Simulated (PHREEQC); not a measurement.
PHREEQC input (ion-association model, phreeqc.dat):

```
SOLUTION 1
  temp 30
  units mmol/kgw
  pH 7 charge
  Cl 2.6
  Pb 1.3
  N(5) 2.866
  Na 2.8
  Cu(2) 0.033
END
```

Output (species under 1e-08 mol/kgw left out):

```
Initial solution 1.

-----------------------------Solution composition------------------------------

	Elements           Molality       Moles

	Cl                2.600e-03   2.600e-03
	Cu(2)             3.300e-05   3.300e-05
	N(5)              2.866e-03   2.866e-03
	Na                2.800e-03   2.800e-03
	Pb                1.300e-03   1.300e-03

----------------------------Description of solution----------------------------

                                       pH  =   5.380      Charge balance
                                       pe  =   4.000
    Specific Conductance (µS/cm,  30°C)  = 730
                        Density (g/cm³)  =   0.99614
                               Volume (L)  =   1.00448
                        Activity of water  =   1.000
                 Ionic strength (mol/kgw)  =   6.538e-03
                       Mass of water (kg)  =   1.000e+00
                 Total alkalinity (eq/kg)  =   1.185e-15
                       Temperature (°C)  =  30.00
                  Electrical balance (eq)  =   1.696e-14
 Percent error, 100*(Cat-|An|)/(Cat+|An|)  =   0.00
                               Iterations  =   7
                                  Total H  = 1.110124e+02
                                  Total O  = 5.551482e+01

----------------------------Distribution of species----------------------------

                                               Log       Log       Log    mole V
   Species          Molality    Activity  Molality  Activity     Gamma  cm³/mol

   H+              4.501e-06   4.167e-06    -5.347    -5.380    -0.034      0.00
   H2O             5.551e+01   9.998e-01     1.744    -0.000     0.000     18.09
Cl            2.600e-03
   Cl-             2.506e-03   2.297e-03    -2.601    -2.639    -0.038     18.24
   PbCl+           9.310e-05   8.540e-05    -4.031    -4.069    -0.037      8.16
   PbCl2           2.832e-07   2.836e-07    -6.548    -6.547     0.001     35.35
   CuCl+           2.016e-07   1.849e-07    -6.696    -6.733    -0.038     -0.52
Cu(2)         3.300e-05
   Cu+2            3.270e-05   2.350e-05    -4.485    -4.629    -0.143    -26.51
   CuCl+           2.016e-07   1.849e-07    -6.696    -6.733    -0.038     -0.52
   CuOH+           6.149e-08   5.639e-08    -7.211    -7.249    -0.038     (0)
   Cu(OH)2         2.823e-08   2.827e-08    -7.549    -7.549     0.001     (0)
N(5)          2.866e-03
   NO3-            2.831e-03   2.591e-03    -2.548    -2.587    -0.039     29.98
   PbNO3+          3.454e-05   3.168e-05    -4.462    -4.499    -0.037     (0)
Na            2.800e-03
   Na+             2.800e-03   2.571e-03    -2.553    -2.590    -0.037     -1.16
Pb            1.300e-03
   Pb+2            1.168e-03   8.267e-04    -2.933    -3.083    -0.150    -15.44
   PbCl+           9.310e-05   8.540e-05    -4.031    -4.069    -0.037      8.16
   PbNO3+          3.454e-05   3.168e-05    -4.462    -4.499    -0.037     (0)
   PbOH+           4.217e-06   3.868e-06    -5.375    -5.413    -0.037     (0)
   PbCl2           2.832e-07   2.836e-07    -6.548    -6.547     0.001     35.35
   Pb2OH+3         1.557e-07   7.159e-08    -6.808    -7.145    -0.337     (0)

------------------------------Saturation indices-------------------------------

  Phase               SI** log IAP   log K(303 K,   1 atm)

  H2(g)           -18.82    -21.93   -3.11  H2
  H2O(g)           -1.38     -0.00    1.38  H2O
  Halite           -6.80     -5.23    1.57  NaCl
  O2(g)           -44.00    -46.93   -2.93  O2
  Pb(OH)2          -0.30      7.68    7.98  Pb(OH)2

**For a gas, SI = log10(fugacity). Fugacity = pressure * phi / 1 atm.
  For ideal gases, phi = 1.
```

This is a speciation only: nothing precipitates in the calculation. Rows of some solids may be left out of the saturation table. The pe isn't typed and stays at its default of 4, so the indices of metals, sulfur and redox gases mean little.
